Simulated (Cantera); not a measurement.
**Reactions in the system Hg-N-O**

Standard-state values (1 bar) from the NASA 1993 polynomials, evaluated with Cantera. Values are per mole of reaction as written; species without (g) are pure solids or liquids, kept so even where they would boil at 1 bar.

HgO + N₂(g) ⇌ Hg + N₂O(g)

```tsv
T (K)	ΔH° (kJ)	ΔS° (J/K)	ΔG° (kJ)	log10 K
448	171.3	31.2	157.3	-18.34
498	170.9	30.4	155.8	-16.34
548	170.5	29.6	154.3	-14.71
598	170.1	28.9	152.8	-13.35
648	169.6	28.2	151.4	-12.20
698	169.2	27.5	150.0	-11.22
```
